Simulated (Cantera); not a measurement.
Standard-state values (1 bar) from the NASA 1993 polynomials, evaluated with Cantera. Values are per mole of reaction as written; species without (g) are pure solids or liquids, kept so even where they would boil at 1 bar. VO: taken at fixed stoichiometry.

V + VO2(g) ⇌ 2 VO, with ΔH° = -630.9 kJ and ΔS° = -215.9 J/K at 300 K.

**Question.** How far is the shortcut ΔG° ≈ ΔH°(300 K) − T·ΔS°(300 K) from the full temperature-dependent value at 1500, 1600, 1700, 1800, 1900, 2000 K?

**Answer.** 
| T (K) | shortcut (kJ) | full (kJ) | difference (kJ) | difference in log10 K |
|---|---|---|---|---|
| 1500 | -307.0 | -340.8 | 33.8 | -1.18 |
| 1600 | -285.4 | -324.3 | 38.9 | -1.27 |
| 1700 | -263.8 | -308.1 | 44.3 | -1.36 |
| 1800 | -242.2 | -292.1 | 49.9 | -1.45 |
| 1900 | -220.6 | -276.5 | 55.9 | -1.54 |
| 2000 | -199.0 | -261.1 | 62.1 | -1.62 |
The shortcut ignores the heat-capacity change of the reaction.
